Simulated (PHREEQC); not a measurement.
Solution (80 °C): 5.9 mmol/kgw NaHCO3, 0.094 mmol/kgw Na2HPO4 and 0.51 mmol/kgw NaCl. Closed to the air; pH follows from the charge balance.

Computed with PHREEQC (ion-association model, wateq4f.dat).

No solid was allowed to form.

Question: Order these P species by the share of P that they hold, largest first: NaHPO4-, HPO4-2, H2PO4-.

Answer: HPO4-2 (90 %), H2PO4- (8.8 %), NaHPO4- (0.79 %)

The pH is 7.98 and the ionic strength 0.00667 mol/kgw. Complexes and solids missing from the database can't appear. H3PO4, which wateq4f.dat lacks, is added to it with the constant of phreeqc.dat. At this temperature some constants are extrapolated from 25 °C, and those without enthalpy data are left unchanged.
